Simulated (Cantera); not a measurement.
C2H6 + O2 + N2 (carbon deposition, reforming and gasification)

Feed: 1 mol C2H6, 0.087 mol O2, 11 mol N2, held at 0.100 bar.

These are equilibrium values from Cantera (NASA tables, ideal gas, pure condensed phases), not measurements of a reactor. Candidate condensed phases: C, C6H6, C7H8, C8H18, H2O; 136 gas species. Equilibrium is a limit: real reactors are often held back by kinetics, nucleation or transport.

| T (°C) | x N2 | x H2 | x CO | x HCN | x CH4 | x H | n C(graphite) |
|---|---|---|---|---|---|---|---|
| 550 | 0.781 | 0.203 | 0.00911 | 6.55e-8 | 0.00384 | 1.04e-11 | 1.81 |
| 650 | 0.777 | 0.210 | 0.0118 | 5.50e-7 | 0.00102 | 3.54e-10 | 1.82 |
| 750 | 0.776 | 0.211 | 0.0122 | 3.01e-6 | 0.000334 | 6.01e-9 | 1.82 |
| 850 | 0.776 | 0.211 | 0.0123 | 1.21e-5 | 0.000131 | 6.19e-8 | 1.82 |
| 950 | 0.776 | 0.212 | 0.0123 | 3.88e-5 | 5.96e-5 | 4.37e-7 | 1.82 |
| 1050 | 0.776 | 0.212 | 0.0123 | 0.000104 | 3.04e-5 | 2.31e-6 | 1.82 |
| 1150 | 0.776 | 0.211 | 0.0123 | 0.000242 | 1.70e-5 | 9.66e-6 | 1.82 |
| 1250 | 0.776 | 0.211 | 0.0123 | 0.000502 | 1.03e-5 | 3.36e-5 | 1.82 |
| 1350 | 0.776 | 0.211 | 0.0123 | 0.000953 | 6.61e-6 | 0.000100 | 1.81 |
| 1450 | 0.775 | 0.211 | 0.0123 | 0.00168 | 4.46e-6 | 0.000265 | 1.80 |
| 1550 | 0.774 | 0.210 | 0.0123 | 0.00276 | 3.14e-6 | 0.000628 | 1.78 |
| 1650 | 0.773 | 0.208 | 0.0123 | 0.00432 | 2.28e-6 | 0.00136 | 1.76 |
| 1750 | 0.772 | 0.206 | 0.0123 | 0.00644 | 1.70e-6 | 0.00273 | 1.72 |
x: gas mole fraction; n: condensed amount in mol.

From 550 °C to 1750 °C the condensed part is C(graphite). The main C-bearing gas is CO throughout.
